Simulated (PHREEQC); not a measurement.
PHREEQC input (ion-association model, phreeqc.dat):

```
SOLUTION 1
  temp 25
  units mol/kgw
  pH 7 charge
  Br 0.14
  Li 0.14
  Cl 0.0039
  Fe(2) 0.0016
  Mg 0.00035
END
```

Output (species under 1e-10 mol/kgw left out):

```
Initial solution 1.

-----------------------------Solution composition------------------------------

	Elements           Molality       Moles

	Br                1.400e-01   1.400e-01
	Cl                3.900e-03   3.900e-03
	Fe(2)             1.600e-03   1.600e-03
	Li                1.400e-01   1.400e-01
	Mg                3.500e-04   3.500e-04

----------------------------Description of solution----------------------------

                                       pH  =   6.345      Charge balance
                                       pe  =   4.000
    Specific Conductance (µS/cm,  25°C)  = 13328
                        Density (g/cm³)  =   1.00603
                               Volume (L)  =   1.00633
                        Activity of water  =   0.995
                 Ionic strength (mol/kgw)  =   1.458e-01
                       Mass of water (kg)  =   1.000e+00
                 Total alkalinity (eq/kg)  =   6.873e-16
                       Temperature (°C)  =  25.00
                  Electrical balance (eq)  =  -1.781e-12
 Percent error, 100*(Cat-|An|)/(Cat+|An|)  =  -0.00
                               Iterations  =   4
                                  Total H  = 1.110124e+02
                                  Total O  = 5.550622e+01

----------------------------Distribution of species----------------------------

                                               Log       Log       Log    mole V
   Species          Molality    Activity  Molality  Activity     Gamma  cm³/mol

   H+              5.579e-07   4.520e-07    -6.253    -6.345    -0.091      0.00
   OH-             3.044e-08   2.229e-08    -7.517    -7.652    -0.135     -3.62
   H2O             5.551e+01   9.951e-01     1.744    -0.002     0.000     18.07
Br            1.400e-01
   Br-             1.400e-01   1.011e-01    -0.854    -0.995    -0.142     24.87
Cl            3.900e-03
   Cl-             3.897e-03   2.880e-03    -2.409    -2.541    -0.131     18.40
   FeCl+           2.997e-06   2.280e-06    -5.523    -5.642    -0.119     (0)
Fe(2)         1.600e-03
   Fe+2            1.596e-03   5.736e-04    -2.797    -3.241    -0.445    -21.35
   FeCl+           2.997e-06   2.280e-06    -5.523    -5.642    -0.119     (0)
   FeOH+           5.262e-07   3.994e-07    -6.279    -6.399    -0.120     (0)
Li            1.400e-01
   Li+             1.400e-01   1.084e-01    -0.854    -0.965    -0.111     -1.09
Mg            3.500e-04
   Mg+2            3.500e-04   1.295e-04    -3.456    -3.888    -0.432    -21.02
   MgOH+           1.325e-09   1.035e-09    -8.878    -8.985    -0.107     (0)

------------------------------Saturation indices-------------------------------

  Phase               SI** log IAP   log K(298 K,   1 atm)

  H2(g)           -20.74    -23.84   -3.10  H2
  H2O(g)           -1.50     -0.00    1.50  H2O
  O2(g)           -41.81    -44.70   -2.89  O2

**For a gas, SI = log10(fugacity). Fugacity = pressure * phi / 1 atm.
  For ideal gases, phi = 1.
```

Precipitation was switched off in this run. Rows of some solids may be left out of the saturation table. The pe isn't typed and stays at its default of 4, so the indices of metals, sulfur and redox gases mean little.
